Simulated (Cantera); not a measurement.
A Cantera script and what it prints.

```python
import numpy as np
import cantera as ct

gas_names = """
    Fe H H2 H2S N NH NH2 NH3 N2 N2H2 N2H4 S SH SN S2 S8
""".split()
cond_names = """
    Fe(a) Fe(c) Fe(d) Fe(L) FeS(a) FeS(b) FeS(c) FeS(L) FeS2(s) S(cr1) S(cr2) S(L)
""".split()


# ... load() reads the species with a 1 bar reference pressure and builds the phases ...
atoms = {
    'FeS': {'Fe': 1, 'S': 1},
    'H2': {'H': 2},
    'N2': {'N': 2},
}
top_T = {'FeS2(s)': 1010}  # K; cautious upper limits of use, not melting points


# ... equilibrate(T, P, feed) seeds the gas with the atoms and calls Mixture.equilibrate('TP', solver="vcs", rtol=1e-11, max_steps=5000) ...
results = []
P = 10000  # Pa
for T in [1298, 1348, 1398, 1448, 1498, 1548, 1598, 1648, 1698, 1748, 1798, 1848, 1898]:
    for m in [130, 320, 520, 720, 920, 1100, 1300, 1500, 1700]:
        feed = {'FeS': 1, 'H2': m, 'N2': 2.6}  # mol
        mix = equilibrate(T, P, feed)
        results.append((T, P, feed, dict(zip(mix.species_names, mix.species_moles))))

for T, P, feed, n in results:
    print(f"{T:7g} {feed['H2']:10.4g}  " + (" + ".join(c for c in cond_names if n.get(c, 0) > 1e-12) or "gas only"))
```

Output:

```
   1298        130  Fe(c) + FeS(c)
   1298        320  Fe(c)
   1298        520  Fe(c)
   1298        720  Fe(c)
   1298        920  Fe(c)
   1298       1100  Fe(c)
   1298       1300  Fe(c)
   1298       1500  Fe(c)
   1298       1700  Fe(c)
   1348        130  Fe(c)
   1348        320  Fe(c)
   1348        520  Fe(c)
   1348        720  Fe(c)
   1348        920  Fe(c)
   1348       1100  Fe(c)
   1348       1300  Fe(c)
   1348       1500  Fe(c)
   1348       1700  Fe(c)
   1398        130  Fe(c)
   1398        320  Fe(c)
   1398        520  Fe(c)
   1398        720  Fe(c)
   1398        920  Fe(c)
   1398       1100  Fe(c)
   1398       1300  Fe(c)
   1398       1500  Fe(c)
   1398       1700  Fe(c)
   1448        130  Fe(c)
   1448        320  Fe(c)
   1448        520  Fe(c)
   1448        720  Fe(c)
   1448        920  Fe(c)
   1448       1100  Fe(c)
   1448       1300  Fe(c)
   1448       1500  Fe(c)
   1448       1700  Fe(c)
   1498        130  Fe(c)
   1498        320  Fe(c)
   1498        520  Fe(c)
   1498        720  Fe(c)
   1498        920  Fe(c)
   1498       1100  Fe(c)
   1498       1300  Fe(c)
   1498       1500  Fe(c)
   1498       1700  Fe(c)
   1548        130  Fe(c)
   1548        320  Fe(c)
   1548        520  Fe(c)
   1548        720  Fe(c)
   1548        920  Fe(c)
   1548       1100  Fe(c)
   1548       1300  Fe(c)
   1548       1500  Fe(c)
   1548       1700  Fe(c)
   1598        130  Fe(c)
   1598        320  Fe(c)
   1598        520  Fe(c)
   1598        720  Fe(c)
   1598        920  Fe(c)
   1598       1100  Fe(c)
   1598       1300  Fe(c)
   1598       1500  Fe(c)
   1598       1700  Fe(c)
   1648        130  Fe(c)
   1648        320  Fe(c)
   1648        520  Fe(c)
   1648        720  Fe(c)
   1648        920  Fe(c)
   1648       1100  Fe(c)
   1648       1300  Fe(c)
   1648       1500  Fe(c)
   1648       1700  Fe(c)
   1698        130  Fe(d)
   1698        320  Fe(d)
   1698        520  Fe(d)
   1698        720  Fe(d)
   1698        920  Fe(d)
   1698       1100  Fe(d)
   1698       1300  Fe(d)
   1698       1500  Fe(d)
   1698       1700  Fe(d)
   1748        130  Fe(d)
   1748        320  Fe(d)
   1748        520  Fe(d)
   1748        720  Fe(d)
   1748        920  Fe(d)
   1748       1100  Fe(d)
   1748       1300  Fe(d)
   1748       1500  Fe(d)
   1748       1700  Fe(d)
   1798        130  Fe(d)
   1798        320  Fe(d)
   1798        520  Fe(d)
   1798        720  Fe(d)
   1798        920  Fe(d)
   1798       1100  Fe(d)
   1798       1300  Fe(d)
   1798       1500  Fe(d)
   1798       1700  Fe(d)
   1848        130  Fe(L)
   1848        320  Fe(L)
   1848        520  Fe(L)
   1848        720  Fe(L)
   1848        920  Fe(L)
   1848       1100  Fe(L)
   1848       1300  Fe(L)
   1848       1500  Fe(L)
   1848       1700  Fe(L)
   1898        130  Fe(L)
   1898        320  Fe(L)
   1898        520  Fe(L)
   1898        720  Fe(L)
   1898        920  gas only
   1898       1100  gas only
   1898       1300  gas only
   1898       1500  gas only
   1898       1700  gas only
```

Method: chemical equilibrium by Gibbs-energy minimisation in Cantera with the NASA 1993 tables (ideal gas, pure condensed phases). Metal and sulfide melt together well below either melting point, which pure phases cannot show. Mutual solubility and eutectic melting of coexisting phases are not modelled. FeS: taken at fixed stoichiometry.
